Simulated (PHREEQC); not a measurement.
Part of a PHREEQC output (ion-association model, phreeqc.dat) (species under 1e-09 mol/kgw left out):

```
Initial solution 1.

-----------------------------Solution composition------------------------------

	Elements           Molality       Moles

	F                 1.259e-02   1.259e-02
	Na                1.500e-04   1.500e-04
	Si                7.900e-04   7.900e-04

----------------------------Description of solution----------------------------

                                       pH  =   2.546      Charge balance
                                       pe  =   4.000
    Specific Conductance (µS/cm,  25°C)  = 1099
                        Density (g/cm³)  =   0.99721
                               Volume (L)  =   1.00308
                        Activity of water  =   1.000
                 Ionic strength (mol/kgw)  =   3.968e-03
                       Mass of water (kg)  =   1.000e+00
                 Total alkalinity (eq/kg)  =  -1.244e-02
                       Temperature (°C)  =  25.00
                  Electrical balance (eq)  =  -1.084e-18
 Percent error, 100*(Cat-|An|)/(Cat+|An|)  =  -0.00
                               Iterations  =  18
                                  Total H  = 1.110217e+02
                                  Total O  = 5.550622e+01

----------------------------Distribution of species----------------------------

                                               Log       Log       Log    mole V
   Species          Molality    Activity  Molality  Activity     Gamma  cm³/mol

   H+              3.028e-03   2.845e-03    -2.519    -2.546    -0.027      0.00
   H2O             5.551e+01   9.998e-01     1.744    -0.000     0.000     18.07
F             1.259e-02
   HF              6.217e-03   6.222e-03    -2.206    -2.206     0.000     12.50
   F-              1.562e-03   1.458e-03    -2.806    -2.836    -0.030     -1.29
   SiF6-2          7.894e-04   6.037e-04    -3.103    -3.219    -0.116     42.69
   HF2-            3.727e-05   3.481e-05    -4.429    -4.458    -0.030     22.09
   NaF             1.175e-07   1.176e-07    -6.930    -6.930     0.000      7.26
Na            1.500e-04
   Na+             1.499e-04   1.401e-04    -3.824    -3.854    -0.029     -1.43
   NaF             1.175e-07   1.176e-07    -6.930    -6.930     0.000      7.26
Si            7.900e-04
   SiF6-2          7.894e-04   6.037e-04    -3.103    -3.219    -0.116     42.69
   H4SiO4          6.319e-07   6.325e-07    -6.199    -6.199     0.000     52.08

------------------------------Saturation indices-------------------------------

  Phase               SI** log IAP   log K(298 K,   1 atm)

  Chalcedony       -2.65     -6.20   -3.55  SiO2
  H2(g)           -13.14    -16.24   -3.10  H2
  H2O(g)           -1.50     -0.00    1.50  H2O
  O2(g)           -57.00    -59.90   -2.89  O2
  Quartz           -2.22     -6.20   -3.98  SiO2
  SiO2(a)          -3.49     -6.20   -2.71  SiO2

**For a gas, SI = log10(fugacity). Fugacity = pressure * phi / 1 atm.
  For ideal gases, phi = 1.
```

What share of the F does its main species hold, and what mean charge does dissolved F carry?

HF holds 49 % of the F; over all its species the charge per F is -0.25.

No solid was allowed to form. SiF6-2 is the database's only silicon fluoride. Rows of some solids may be left out of the saturation table. The pe isn't typed and stays at its default of 4, so the indices of metals, sulfur and redox gases mean little. The printed conductance leaves out ions that have no diffusion coefficient in the database.
